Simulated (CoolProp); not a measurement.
A simple Rankine cycle with isopentane: condensing at 330.15 K, boiler at 2.83 MPa, turbine inlet 450.8 K, turbine efficiency 0.65, pump efficiency 0.6, no recuperator. Each further row changes one setting.

Values from CoolProp's reference Helmholtz-energy equation of state, Lemmon 2006. It is a short technical equation, of lower accuracy than the large ones.

| case | thermal efficiency (%) | net work (kJ/kg) | heat in (kJ/kg) | turbine exit temperature (K) | volume ratio over the turbine |
|---|---|---|---|---|---|
| as stated | 10.7 | 51.4 | 480 | 384.9 | 17.7 |
| turbine inlet 470.8 K | 10.7 | 59.2 | 552 | 414.7 | 14.7 |
| condensing temperature 322.15 K | 11.5 | 57.4 | 499 | 381.2 | 22.3 |
| boiler pressure 1.98 MPa | 9.8 | 51.8 | 527 | 406.7 | 9.33 |
| turbine efficiency 0.55 | 8.8 | 42.4 | 480 | 389.2 | 17.9 |
